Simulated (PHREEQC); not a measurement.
PHREEQC input (Pitzer model, pitzer.dat):

```
SOLUTION 1
  temp 20
  pressure 100
  units mol/kgw
  pH 7 charge
  Br 0.0024
  Na 0.0024
  Cl 0.148
  Mg 0.074
  C(4) 1 CO2(g) -2
END
```

Output (species under 1e-10 mol/kgw left out):

```
Initial solution 1.

-----------------------------Solution composition------------------------------

	Elements           Molality       Moles

	Br                2.400e-03   2.400e-03
	C(4)              3.492e-04   3.492e-04  Equilibrium with CO2(g)
	Cl                1.480e-01   1.480e-01
	Mg                7.400e-02   7.400e-02
	Na                2.400e-03   2.400e-03

----------------------------Description of solution----------------------------

                                       pH  =   4.857      Charge balance
                                       pe  =   4.000
    Specific Conductance (µS/cm,  20°C)  = 12354
                        Density (g/cm³)  =   1.00872
                               Volume (L)  =   0.99860
                        Activity of water  =   0.996
                 Ionic strength (mol/kgw)  =   2.244e-01
                       Mass of water (kg)  =   1.000e+00
                 Total alkalinity (eq/kg)  =   2.673e-15
                       Total CO2 (mol/kg)  =   3.492e-04
                       Temperature (°C)  =  20.00
                           Pressure (atm)  = 100.00
                  Electrical balance (eq)  =   1.872e-11
 Percent error, 100*(Cat-|An|)/(Cat+|An|)  =   0.00
                               Iterations  =  19
                         Gamma iterations  =   3
                      Osmotic coefficient  =   0.86670
                         Density of water  =   1.00272
                                  Total H  = 1.110125e+02
                                  Total O  = 5.550693e+01

----------------------------Distribution of species----------------------------

                                                    MacInnes  MacInnes
                                MacInnes       Log       Log       Log    mole V
   Species          Molality    Activity  Molality  Activity     Gamma  cm³/mol

   H+              1.763e-05   1.391e-05    -4.754    -4.857    -0.103      0.00
   OH-             9.199e-10   5.349e-10    -9.036    -9.272    -0.235     -3.19
   H2O             5.551e+01   9.965e-01     1.744    -0.002     0.000     17.97
Br            2.400e-03
   Br-             2.400e-03   1.738e-03    -2.620    -2.760    -0.140     24.90
C(4)          3.492e-04
   CO2             3.315e-04   3.403e-04    -3.479    -3.468     0.011     34.15
   HCO3-           1.762e-05   1.158e-05    -4.754    -4.936    -0.182     25.21
   MgCO3           7.364e-10   7.364e-10    -9.133    -9.133     0.000    -16.32
   CO3-2           2.774e-10   3.824e-11    -9.557   -10.417    -0.861     -1.85
Cl            1.480e-01
   Cl-             1.480e-01   1.050e-01    -0.830    -0.979    -0.149     18.36
Mg            7.400e-02
   Mg+2            7.400e-02   2.495e-02    -1.131    -1.603    -0.472    -19.95
   MgOH+           1.981e-09   1.766e-09    -8.703    -8.753    -0.050     (0)
   MgCO3           7.364e-10   7.364e-10    -9.133    -9.133     0.000    -16.32
Na            2.400e-03
   Na+             2.400e-03   1.819e-03    -2.620    -2.740    -0.120     -0.85

------------------------------Saturation indices-------------------------------

  Phase               SI** log IAP   log K(293 K, 100 atm)

  Bischofite       -8.23     -3.57    4.66  MgCl2:6H2O
  Brucite          -9.30    -20.15  -10.85  Mg(OH)2
  CO2(g)           -2.00     -3.47   -1.47  CO2	 Pressure   0.0 atm, phi 1.000
  H2O(g)           -1.60     -0.00    1.60  H2O
  Halite           -5.31     -3.72    1.59  NaCl
  Magnesite        -4.29    -12.02   -7.73  MgCO3
  MgCl2_2H2O      -18.45     -3.56   14.89  MgCl2:2H2O
  MgCl2_4H2O      -10.49     -3.57    6.92  MgCl2:4H2O
  Nahcolite        -7.34    -18.01  -10.67  NaHCO3
  Natron          -14.77    -15.91   -1.14  Na2CO3:10H2O
  Trona           -22.67    -33.92  -11.25  Na3H(CO3)2:2H2O

**For a gas, SI = log10(fugacity). Fugacity = pressure * phi / 1 atm.
  For ideal gases, phi = 1.
```

Precipitation was switched off in this run. Under pressure, the constants of complexes without a molar volume in the database are unreliable. Rows of some solids may be left out of the saturation table. The pe isn't typed and stays at its default of 4, so the indices of metals, sulfur and redox gases mean little. Solids without a molar volume get a wrong pressure term in the table.
